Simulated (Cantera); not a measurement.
What does this Cantera script print?

```python
import numpy as np
import cantera as ct

gas = ct.Solution("gri30.yaml")
gas.TPX = 1575, 101325, {'C2H6': 0.0026, 'O2': 0.0027, 'N2': 1}
reactor = ct.IdealGasConstPressureReactor(gas, energy="off", clone=False)
net = ct.ReactorNet([reactor])
net.rtol, net.atol = 1e-08, 1e-18
show = ['C2H6', 'O2', 'CH2', 'HO2', 'HCN', 'C2H']
times = np.geomspace(2e-06, 200, 14)

steps = ct.SolutionArray(gas, extra=["t"])
rows = []
print(f"{'t/s':>10s}{'T/K':>9s}{'P/Pa':>11s}" + "".join(f"{s:>11s}" for s in show))
for t in times:
    while net.time < t:
        t_next = net.step()
        steps.append(gas.state, t=t_next)
    rows.append([np.interp(t, steps.t, y) for y in (steps.T, steps.P, *steps(*show).X.T)])
    print(f"{t:10.3e}{rows[-1][0]:9.1f}{rows[-1][1]:11.4g}" + "".join(f"{x:11.3e}" for x in rows[-1][2:]))
rate = np.gradient(steps.T, steps.t)
print("integrator steps:", len(steps.t))
if steps.T.max() > steps.T[0] + 200:
    print(f"time of steepest temperature rise: {steps.t[rate.argmax()]:.4e} s")
gas.TPX = 1575, 101325, {'C2H6': 0.0026, 'O2': 0.0027, 'N2': 1}
gas.equilibrate("TP")
print(f"equilibrium (TP): T = {gas.T:.1f} K  " + "  ".join(f"{s} {gas[s].X[0]:.3e}" for s in show))
```

Output:

```
       t/s      T/K       P/Pa       C2H6         O2        CH2        HO2        HCN        C2H
 2.000e-06   1575.0  1.013e+05  2.576e-03  2.686e-03  9.342e-11  2.842e-10  2.378e-15  1.488e-20
 8.249e-06   1575.0  1.013e+05  2.543e-03  2.686e-03  6.077e-09  7.097e-09  1.677e-13  7.704e-17
 3.403e-05   1575.0  1.013e+05  2.382e-03  2.681e-03  3.395e-07  2.086e-07  7.872e-10  3.298e-12
 1.403e-04   1575.0  1.013e+05  1.187e-03  2.526e-03  2.164e-06  7.815e-07  3.180e-07  1.479e-08
 5.789e-04   1575.0  1.013e+05  1.111e-05  1.389e-03  4.440e-06  4.502e-07  4.951e-06  2.247e-07
 2.388e-03   1575.0  1.013e+05  1.569e-06  1.926e-04  7.115e-07  3.370e-08  2.074e-05  5.279e-08
 9.848e-03   1575.0  1.013e+05  4.046e-07  4.514e-05  5.723e-08  5.446e-09  2.279e-05  1.089e-08
 4.062e-02   1575.0  1.013e+05  7.977e-08  9.423e-06  6.913e-09  7.150e-10  2.298e-05  3.591e-09
 1.675e-01   1575.0  1.013e+05  3.219e-08  5.514e-07  2.031e-09  3.171e-11  2.302e-05  2.136e-09
 6.910e-01   1575.0  1.013e+05  2.661e-08  3.018e-11  1.708e-09  1.944e-15  2.304e-05  2.019e-09
 2.850e+00   1575.0  1.013e+05  1.980e-08  1.472e-12  1.445e-09  2.768e-16  2.297e-05  1.889e-09
 1.176e+01   1575.0  1.013e+05  1.248e-08  1.019e-12  1.047e-09  1.910e-16  2.245e-05  1.496e-09
 4.849e+01   1575.0  1.013e+05  4.580e-09  4.301e-13  5.268e-10  7.584e-17  2.142e-05  8.255e-10
 2.000e+02   1575.0  1.013e+05  7.468e-10  1.050e-13  1.798e-10  1.618e-17  1.877e-05  2.800e-10
integrator steps: 1828
equilibrium (TP): T = 1575.0 K  C2H6 3.891e-22  O2 1.093e-14  CH2 1.078e-16  HO2 1.413e-18  HCN 5.138e-08  C2H 1.351e-20
```

Computed with Cantera and GRI-Mech 3.0 (53 species, 325 reactions).
